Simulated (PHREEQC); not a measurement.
## Geothermal or formation water: speciation

A made-up water analysis in mmol/kgw, 55 °C, pH 6.21:

```
constituent           mmol/kgw
--------------------  --------
Na                         136
K                         46.2
Ca                        15.5
Mg                        54.3
Cl                         283
S(6)                      84.7
Alkalinity (meq/kgw)   0.00101
Sr                       0.341
```

Cl is adjusted to close the charge balance.
Valence states are taken as typed.

The numbers come from PHREEQC with the Pitzer model, pitzer.dat.

Precipitation was switched off in this run.

**Question.** What activity of water, osmotic coefficient, density does the model give?

**Answer.** activity of water 0.993; osmotic coefficient 0.798; density 1.002 g/cm³.

**Question.** In which forms is C present?

**Answer.** HCO3- 59 %, CO2 41 % of the C.

Examples of supersaturated solids here: Celestite. Others may be too. Away from 25 °C the constants follow the database's enthalpies or fits; those with neither stay at their 25 °C values.
